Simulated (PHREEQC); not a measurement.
PHREEQC input (Pitzer model, pitzer.dat):

```
SOLUTION 1
  temp 35
  units mol/kgw
  pH 7 charge
  Cl 1.868
  K 1.855
  Sr 0.034
  Br 0.055
END
```

Output:

```
Initial solution 1.

-----------------------------Solution composition------------------------------

	Elements           Molality       Moles

	Br                5.500e-02   5.500e-02
	Cl                1.868e+00   1.868e+00
	K                 1.855e+00   1.855e+00
	Sr                3.400e-02   3.400e-02

----------------------------Description of solution----------------------------

                                       pH  =   6.766      Charge balance
                                       pe  =   4.000
    Specific Conductance (µS/cm,  35°C)  = 186633
                        Density (g/cm³)  =   1.07829
                               Volume (L)  =   1.06291
                        Activity of water  =   0.939
                 Ionic strength (mol/kgw)  =   1.957e+00
                       Mass of water (kg)  =   1.000e+00
                 Total alkalinity (eq/kg)  =  -1.190e-16
                       Temperature (°C)  =  35.00
                  Electrical balance (eq)  =   6.005e-14
 Percent error, 100*(Cat-|An|)/(Cat+|An|)  =   0.00
                               Iterations  =   6
                         Gamma iterations  =   4
                      Osmotic coefficient  =   0.91984
                         Density of water  =   0.99403
                                  Total H  = 1.110124e+02
                                  Total O  = 5.550622e+01

----------------------------Distribution of species----------------------------

                                                    MacInnes  MacInnes
                                MacInnes       Log       Log       Log    mole V
   Species          Molality    Activity  Molality  Activity     Gamma  cm³/mol

   H+              1.771e-07   1.714e-07    -6.752    -6.766    -0.014      0.00
   OH-             1.771e-07   1.145e-07    -6.752    -6.941    -0.189     -0.30
   H2O             5.551e+01   9.388e-01     1.744    -0.027     0.000     18.12
Br            5.500e-02
   Br-             5.500e-02   3.337e-02    -1.260    -1.477    -0.217     26.15
Cl            1.868e+00
   Cl-             1.868e+00   1.083e+00     0.271     0.035    -0.237     19.52
K             1.855e+00
   K+              1.855e+00   1.082e+00     0.268     0.034    -0.234     10.53
Sr            3.400e-02
   Sr+2            3.400e-02   6.536e-03    -1.469    -2.185    -0.716    -15.72

------------------------------Saturation indices-------------------------------

  Phase               SI** log IAP   log K(308 K,   1 atm)

  H2O(g)           -1.28     -0.03    1.26  H2O
  Sylvite          -0.93      0.07    1.00  KCl

**For a gas, SI = log10(fugacity). Fugacity = pressure * phi / 1 atm.
  For ideal gases, phi = 1.
```

Precipitation was switched off in this run. Rows of some solids may be left out of the saturation table. The pe isn't typed and stays at its default of 4, so the indices of metals, sulfur and redox gases mean little. Solids whose constants lack an enthalpy keep their 25 °C log K in the table.
